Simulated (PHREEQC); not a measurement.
Part of a PHREEQC output (ion-association model, phreeqc.dat) (species under 1e-09 mol/kgw left out):

```
Initial solution 1.

-----------------------------Solution composition------------------------------

	Elements           Molality       Moles

	Cl                7.300e-04   7.300e-04
	F                 3.700e-03   3.700e-03
	K                 7.300e-04   7.300e-04
	Na                1.300e-02   1.300e-02
	P                 1.300e-02   1.300e-02

----------------------------Description of solution----------------------------

                                       pH  =   3.459      Charge balance
                                       pe  =   4.000
    Specific Conductance (µS/cm,  90°C)  = 3486
                        Density (g/cm³)  =   0.96649
                               Volume (L)  =   1.03641
                        Activity of water  =   0.999
                 Ionic strength (mol/kgw)  =   1.412e-02
                       Mass of water (kg)  =   1.000e+00
                 Total alkalinity (eq/kg)  =  -3.700e-03
                       Temperature (°C)  =  90.00
                  Electrical balance (eq)  =   1.908e-16
 Percent error, 100*(Cat-|An|)/(Cat+|An|)  =   0.00
                               Iterations  =   9
                                  Total H  = 1.110421e+02
                                  Total O  = 5.555822e+01

----------------------------Distribution of species----------------------------

                                               Log       Log       Log    mole V
   Species          Molality    Activity  Molality  Activity     Gamma  cm³/mol

   H+              3.912e-04   3.479e-04    -3.408    -3.459    -0.051      0.00
   OH-             1.301e-09   1.131e-09    -8.886    -8.946    -0.061     -5.04
   H2O             5.551e+01   9.995e-01     1.744    -0.000     0.000     18.66
Cl            7.300e-04
   Cl-             7.300e-04   6.352e-04    -3.137    -3.197    -0.060     16.98
F             3.700e-03
   HF              2.287e-03   2.294e-03    -2.641    -2.639     0.001     14.03
   F-              1.379e-03   1.199e-03    -2.860    -2.921    -0.061     -3.14
   HF2-            1.305e-05   1.138e-05    -4.884    -4.944    -0.060     22.10
   NaF             7.808e-06   7.833e-06    -5.107    -5.106     0.001      8.56
K             7.300e-04
   K+              7.300e-04   6.348e-04    -3.137    -3.197    -0.061     10.12
   KHPO4-          3.569e-09   3.130e-09    -8.447    -8.504    -0.057     35.02
Na            1.300e-02
   Na+             1.299e-02   1.135e-02    -1.886    -1.945    -0.059      0.34
   NaF             7.808e-06   7.833e-06    -5.107    -5.106     0.001      8.56
   NaHPO4-         6.385e-08   5.598e-08    -7.195    -7.252    -0.057     33.46
P             1.300e-02
   H2PO4-          1.198e-02   1.051e-02    -1.921    -1.979    -0.057     30.99
   H3PO4           1.013e-03   1.017e-03    -2.994    -2.993     0.001     49.23
   HPO4-2          4.308e-06   2.529e-06    -5.366    -5.597    -0.231      2.08
   NaHPO4-         6.385e-08   5.598e-08    -7.195    -7.252    -0.057     33.46
   KHPO4-          3.569e-09   3.130e-09    -8.447    -8.504    -0.057     35.02

------------------------------Saturation indices-------------------------------

  Phase               SI** log IAP   log K(363 K,   1 atm)

  H2(g)           -15.18    -18.30   -3.12  H2
  H2O(g)           -0.16     -0.00    0.16  H2O
  Halite           -6.75     -5.14    1.61  NaCl
  O2(g)           -35.45    -38.56   -3.11  O2
  Sylvite          -7.56     -6.39    1.17  KCl

**For a gas, SI = log10(fugacity). Fugacity = pressure * phi / 1 atm.
  For ideal gases, phi = 1.
```

Task: What share of the F does its main species hold, and what mean charge does dissolved F carry?

Result: HF holds 62 % of the F; over all its species the charge per F is -0.38.

This is a speciation only: nothing precipitates in the calculation. Complexes and solids missing from the database can't appear. Constants without temperature data keep their 25 °C values here. Rows of some solids may be left out of the saturation table. The pe isn't typed and stays at its default of 4, so the indices of metals, sulfur and redox gases mean little. Solids whose constants lack an enthalpy keep their 25 °C log K in the table.
